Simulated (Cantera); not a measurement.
Input (Python, Cantera) and output of one run.

```python
import numpy as np
import cantera as ct

gas_names = """
    Electron C C+ C- CF CF+ CF2 CF2+ CF3 CF3+ CF4 C2 C2+ C2- C2F2 C2F4 C3 C4 C5 F F+ F- F2
""".split()
cond_names = """
    C(gr)
""".split()


# ... load() reads the species with a 1 bar reference pressure and builds the phases ...
atoms = {
    'c-C4F8': {'C': 4, 'F': 8},
}
top_T = {'C(gr)': 4500}  # K; cautious upper limits of use, not melting points


# ... equilibrate(T, P, feed) seeds the gas with the atoms and calls Mixture.equilibrate('TP', solver="vcs", rtol=1e-11, max_steps=5000) ...
results = []
feed = {'c-C4F8': 1}  # mol
P = 59000  # Pa
for T in [2500, 3000, 3500, 4000, 4500, 5000]:
    mix = equilibrate(T, P, feed)
    results.append((T, P, feed, dict(zip(mix.species_names, mix.species_moles))))

top = {s: max(r[3][s] / sum(r[3][g] for g in gas_names) for r in results) for s in gas_names}
cols = sorted((s for s in top if top[s] > 1e-06), key=lambda s: -top[s])[:7]
seen = [c for c in cond_names if any(r[3].get(c, 0) > 1e-12 for r in results)]
print("log10 of partial pressures in bar; condensed amounts in mol")
print(f"{'T/K':>10s}" + "".join(f"{s[:9]:>10s}" for s in cols + seen))
for T, P, feed, n in results:
    ng = sum(n[g] for g in gas_names)
    print(f"{T:10.4g}" + "".join(f"{np.log10(max(n[s] / ng * P / 1e5, 1e-99)):10.3f}" for s in cols)
          + "".join(f"{n.get(c, 0):10.4g}" for c in seen))
```

Result:

```
log10 of partial pressures in bar; condensed amounts in mol
       T/K         F       CF4       CF2         C        CF        C3        C2     C(gr)
      2500    -1.403    -0.453    -0.751    -6.779    -2.890    -6.304    -7.339     1.636
      3000    -0.644    -1.839    -0.507    -4.295    -1.581    -3.506    -4.499    0.9845
      3500    -0.445    -4.206    -1.032    -2.527    -1.001    -1.534    -2.485    0.2646
      4000    -0.372    -6.734    -2.031    -1.651    -1.096    -1.409    -1.875         0
      4500    -0.376    -9.064    -3.055    -1.093    -1.357    -1.686    -1.650         0
      5000    -0.395   -11.168    -4.084    -0.821    -1.760    -2.429    -1.819         0
```

These are equilibrium values from Cantera (NASA tables, ideal gas, pure condensed phases), not measurements of a reactor. The feed counts by its element totals alone. The tables' values for C2F4 are old estimates; treat these amounts as uncertain. Gases not in the tables: C2F6 and larger saturated fluorocarbons.
